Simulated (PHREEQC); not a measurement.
Synthetic water in mg/kgw, 20 °C, pH 6.64, pe 8.3:

| constituent | mg/kgw |
|---|---|
| Na | 13300 |
| K | 1.62 |
| Ca | 1010 |
| Mg | 285 |
| Cl | 19400 |
| S(6) as SO4 | 5580 |
| Alkalinity as HCO3 | 5.27e-06 |
| Ba | 2.75 |
| Sr | 76.6 |
| Si as SiO2 | 4.47 |

Valence states are taken as typed.

Equilibrium calculation in PHREEQC: ion-association model, phreeqc.dat.

**Question.** Give the saturation index SI = log(IAP/K) of Quartz (SiO2), Chalcedony (SiO2), Sylvite (KCl), Gypsum (CaSO4:2H2O), Celestite (SrSO4), before anything precipitates. Which could form?

**Answer.** Quartz +0.01; Chalcedony -0.43; Sylvite -5.94; Gypsum +0.06; Celestite +0.65. Supersaturated: Quartz, Gypsum, Celestite. (pH 6.64.)
